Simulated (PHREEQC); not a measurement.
Na2S is added in steps, without added water, to 1 kg of water holding 110 mmol/kgw NaH2PO4, 1.5 mmol/kgw NaOH and 0.0019 mmol/kgw H4SiO4, at 2.3 °C. No oxygen is let in. No CO2 enters from the air. Only these solids could form: Chalcedony.

Base run: PHREEQC, ion-association model, phreeqc.dat. Each further column changes one thing. The table gives pH.

```tsv
Na2S added (mol)	base	temperature from 2.3 to 10 °C	0.006 mol/kgw H3PO4 added	H4SiO4 replaced by K2SiO3 at the same molality	no solid may form
0	5.07	5.05	3.37	5.08	5.07
0.011	6.28	6.25	…	6.28	6.28
0.0275	6.74	6.69	…	6.74	6.74
0.044	7.04	6.98	…	7.04	7.04
0.055	7.23	7.16	…	7.23	7.23
0.066	7.41	7.34	…	7.41	7.41
0.0825	7.73	7.65	7.55	7.73	7.73
0.099	8.26	8.16	7.88	8.26	8.26
0.11	9.88	9.78	…	9.88	9.88
```

Fill in the missing entries.


- 0.011, 0.006 mol/kgw H3PO4 added: 6.10
- 0.0275, 0.006 mol/kgw H3PO4 added: 6.63
- 0.044, 0.006 mol/kgw H3PO4 added: 6.93
- 0.055, 0.006 mol/kgw H3PO4 added: 7.11
- 0.066, 0.006 mol/kgw H3PO4 added: 7.28
- 0.11, 0.006 mol/kgw H3PO4 added: 8.25

Constants without temperature data keep their 25 °C values here.
